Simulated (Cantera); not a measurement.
**Thermodynamics of metals in furnace atmospheres, feed Pb + NH3 + CO**

A closed system holds: 1 mol Pb, a varied amount of NH3, 23 mol CO, at 1398 K and 0.0100 bar.

Method: chemical equilibrium by Gibbs-energy minimisation in Cantera with the NASA 1993 tables (ideal gas, pure condensed phases). Candidate condensed phases: C, C6H6, C7H8, C8H18, H2O, Pb, PbO, PbO2, Pb3O4; 139 gas species. Equilibrium is a limit: real reactors are often held back by kinetics, nucleation or transport.

| n(NH3) (mol) | log p CO | log p H2 | log p N2 | log p Pb | log p HCN | log p H | log p CO2 | log p H2O |
|---|---|---|---|---|---|---|---|---|
| 0.16 | -2.02 | -4.01 | -4.48 | -3.39 | -7.56 | -7.33 | -6.81 | -8.45 |
| 0.23 | -2.03 | -3.85 | -4.33 | -3.39 | -7.40 | -7.25 | -6.81 | -8.30 |
| 0.33 | -2.03 | -3.70 | -4.17 | -3.39 | -7.25 | -7.17 | -6.82 | -8.15 |
| 0.47 | -2.04 | -3.55 | -4.03 | -3.40 | -7.10 | -7.10 | -6.83 | -8.01 |
| 0.67 | -2.04 | -3.40 | -3.88 | -3.40 | -6.95 | -7.03 | -6.84 | -7.87 |
| 0.95 | -2.05 | -3.26 | -3.74 | -3.41 | -6.82 | -6.95 | -6.85 | -7.73 |
| 1.3 | -2.06 | -3.13 | -3.61 | -3.42 | -6.76 | -6.89 | -6.81 | -7.55 |
| 1.9 | -2.08 | -2.99 | -3.47 | -3.44 | -6.69 | -6.82 | -6.77 | -7.35 |
| 2.7 | -2.11 | -2.86 | -3.34 | -3.47 | -6.63 | -6.76 | -6.75 | -7.17 |
| 3.9 | -2.14 | -2.74 | -3.21 | -3.50 | -6.58 | -6.69 | -6.75 | -7.01 |
| 5.5 | -2.18 | -2.63 | -3.10 | -3.54 | -6.54 | -6.64 | -6.76 | -6.87 |
log p: log10 of the partial pressure in bar; nothing condenses.

From 0.16 mol NH3 to 5.5 mol NH3 nothing is condensed. The main Pb-bearing gas is Pb throughout.
